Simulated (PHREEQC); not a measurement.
# Copper plating or etch bath (model solution)

A solution holds 1.3 mmol/kgw CuSO4 and 0.11 mmol/kgw FeCl3, at 52 °C. Closed to the air; pH follows from the charge balance.

Model: ion-association model, phreeqc.dat, run in PHREEQC.

**Question.** Give the saturation index SI = log(IAP/K) of Hematite (Fe2O3), Goethite (FeOOH), before anything precipitates. Which could form?

**Answer.** Hematite +14.56; Goethite +6.22. Supersaturated: Hematite, Goethite. (pH 3.80.)

Constants without temperature data keep their 25 °C values here.

A positive SI says that a solid can form, not how fast.
